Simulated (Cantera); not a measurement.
An adiabatic, constant-pressure homogeneous reactor starts with CH4 : H2 : O2 : N2 = 1 : 0.13 : 1.88 : 7.06 (molar parts), at 1500 K and 14300 Torr. Integrator tolerance rtol = 1e-08.

Cantera simulation using GRI-Mech 3.0 (53 species, 325 reactions); the numbers are that mechanism's predictions, not measurements. The pressure lies above the range GRI-Mech 3.0 was tuned for (to about 10 atm).

### Question
What does this change do: pressure from 14300 Torr to 1130 Torr?

### Answer
| quantity | before | after |
|---|---|---|
| time of steepest temperature rise | 61.9 µs | 0.507 ms |
| temperature at 1.00 s | 2958 K | 2785 K |
| equilibrium temperature | 2958 K | 2785 K |
| x(CH4) at 1.00 s | <1e-12 (gas-phase equilibrium <1e-12) | <1e-12 (gas-phase equilibrium <1e-12) |
| x(H2) at 1.00 s | 0.0195 (gas-phase equilibrium 0.0195) | 0.0254 (gas-phase equilibrium 0.0254) |
| x(O2) at 1.00 s | 0.00661 (gas-phase equilibrium 0.00661) | 0.0117 (gas-phase equilibrium 0.0117) |
| x(N2O) at 1.00 s | 1.70e-6 (gas-phase equilibrium 1.70e-6) | 4.93e-7 (gas-phase equilibrium 4.93e-7) |
| x(CH2O) at 1.00 s | 6.41e-9 (gas-phase equilibrium 6.41e-9) | 7.55e-10 (gas-phase equilibrium 7.55e-10) |
| x(H2O2) at 1.00 s | 1.02e-6 (gas-phase equilibrium 1.02e-6) | 2.63e-7 (gas-phase equilibrium 2.63e-7) |

### Question
What does this change do: H2 0.13 to 0.1 parts?

### Answer
```
quantity                                                            before                                    after
---------------------------------  ---------------------------------------  ---------------------------------------
time of steepest temperature rise                                  61.9 µs                                  69.4 µs
temperature at 1.00 s                                               2958 K                                   2956 K
equilibrium temperature                                             2958 K                                   2956 K
x(CH4) at 1.00 s                     <1e-12 (gas-phase equilibrium <1e-12)    <1e-12 (gas-phase equilibrium <1e-12)
x(H2) at 1.00 s                      0.0195 (gas-phase equilibrium 0.0195)    0.0186 (gas-phase equilibrium 0.0186)
x(O2) at 1.00 s                    0.00661 (gas-phase equilibrium 0.00661)  0.00701 (gas-phase equilibrium 0.00701)
x(N2O) at 1.00 s                   1.70e-6 (gas-phase equilibrium 1.70e-6)  1.75e-6 (gas-phase equilibrium 1.75e-6)
x(CH2O) at 1.00 s                  6.41e-9 (gas-phase equilibrium 6.41e-9)  6.02e-9 (gas-phase equilibrium 6.02e-9)
x(H2O2) at 1.00 s                  1.02e-6 (gas-phase equilibrium 1.02e-6)  1.03e-6 (gas-phase equilibrium 1.03e-6)
```
